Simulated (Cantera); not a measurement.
What does this Cantera script print?

```python
import numpy as np
import cantera as ct

gas_names = """
    OH H2O
""".split()
cond_names = """
    VO(s) VO(L) V2O3(s) V2O3(L)
""".split()


# ... load() reads the species with a 1 bar reference pressure and builds the phases ...
species = {s.name: s for s in load("nasa_gas.yaml", gas_names) + load("nasa_condensed.yaml", cond_names)}
# Each term lists the table entries of one substance; the one whose range holds T is used.
reactions = {
    '2 OH(g) + 2 VO = V2O3 + H2O(g)':
        [(-2, ['OH']), (-2, ['VO(s)', 'VO(L)']), (1, ['V2O3(s)', 'V2O3(L)']), (1, ['H2O'])],
}


def pick(names, T):
    return next(species[n] for n in names if species[n].thermo.min_temp <= T <= species[n].thermo.max_temp)


results = []
for label, terms in reactions.items():
    print(label)
    print("     T/K   dH/kJ  dS/(J/K)   dG/kJ   log10 K")
    for T in [450, 475, 500, 525, 550, 575, 600, 625]:
        used = [(nu, pick(names, T)) for nu, names in terms]
        dH = sum(nu * s.thermo.h(T) for nu, s in used) / 1e6
        dS = sum(nu * s.thermo.s(T) for nu, s in used) / 1e3
        dG = dH - T * dS / 1e3
        logK = -dG * 1e6 / (ct.gas_constant * T * np.log(10))
        results.append((label, T, dH, dS, dG, logK, [s.name for _, s in used]))
        print(f"{T:8g} {dH:8.1f} {dS:8.1f} {dG:8.1f} {logK:8.2f}")
```

Result:

```
2 OH(g) + 2 VO = V2O3 + H2O(g)
     T/K   dH/kJ  dS/(J/K)   dG/kJ   log10 K
     450   -677.0   -162.0   -604.1    70.12
     475   -677.1   -162.2   -600.0    65.98
     500   -677.2   -162.4   -595.9    62.26
     525   -677.2   -162.6   -591.9    58.89
     550   -677.3   -162.7   -587.8    55.83
     575   -677.4   -162.8   -583.7    53.03
     600   -677.4   -162.9   -579.7    50.46
     625   -677.5   -163.0   -575.6    48.11
```

Standard-state values (1 bar) from the NASA 1993 polynomials, evaluated with Cantera. VO: taken at fixed stoichiometry. Condensed species are held in their standard states even where they would react or evaporate.
